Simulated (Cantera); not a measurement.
Cantera run:

```python
import numpy as np
import cantera as ct

gas_names = """
    N2O O3 NH3
""".split()
cond_names = """
    CuO2H2(s) Cu(cr) Cu(L)
""".split()


def load(file, names, dense=False):
    # The tables refer to 1 bar. Condensed volumes are neglected.
    table = {s.name: s for s in ct.Species.list_from_file(file)}
    out = []
    for n in names:
        d = dict(table[n].input_data)
        d["thermo"] = dict(d["thermo"], **{"reference-pressure": 1e5})
        if dense:
            d["equation-of-state"] = {"model": "constant-volume", "density": "1e6 g/cm^3"}
        out.append(ct.Species.from_dict(d))
    return out


species = {s.name: s for s in load("nasa_gas.yaml", gas_names) + load("nasa_condensed.yaml", cond_names)}
# Each term lists the table entries of one substance; the one whose range holds T is used.
reactions = {
    '3 N2O(g) + 9 Cu(OH)2 = 7 O3(g) + 6 NH3(g) + 9 Cu':
        [(-3, ['N2O']), (-9, ['CuO2H2(s)']), (7, ['O3']), (6, ['NH3']), (9, ['Cu(cr)', 'Cu(L)'])],
}


def pick(names, T):
    return next(species[n] for n in names if species[n].thermo.min_temp <= T <= species[n].thermo.max_temp)


results = []
for label, terms in reactions.items():
    print(label)
    print("     T/K   dH/kJ  dS/(J/K)   dG/kJ   log10 K")
    for T in [300, 1000, 1050, 1100, 1150, 1200]:
        used = [(nu, pick(names, T)) for nu, names in terms]
        dH = sum(nu * s.thermo.h(T) for nu, s in used) / 1e6
        dS = sum(nu * s.thermo.s(T) for nu, s in used) / 1e3
        dG = dH - T * dS / 1e3
        logK = -dG * 1e6 / (ct.gas_constant * T * np.log(10))
        results.append((label, T, dH, dS, dG, logK, [s.name for _, s in used]))
        print(f"{T:8g} {dH:8.1f} {dS:8.1f} {dG:8.1f} {logK:8.2f}")
```

It prints:

```
3 N2O(g) + 9 Cu(OH)2 = 7 O3(g) + 6 NH3(g) + 9 Cu
     T/K   dH/kJ  dS/(J/K)   dG/kJ   log10 K
     300   4525.0   1490.9   4077.8  -709.99
    1000   4343.3   1179.2   3164.0  -165.27
    1050   4330.6   1166.8   3105.4  -154.48
    1100   4318.0   1155.2   3047.3  -144.70
    1150   4305.7   1144.2   2989.8  -135.80
    1200   4293.8   1134.1   2932.9  -127.66
```

Standard-state values (1 bar) from the NASA 1993 polynomials, evaluated with Cantera. Condensed species are held in their standard states even where they would react or evaporate.
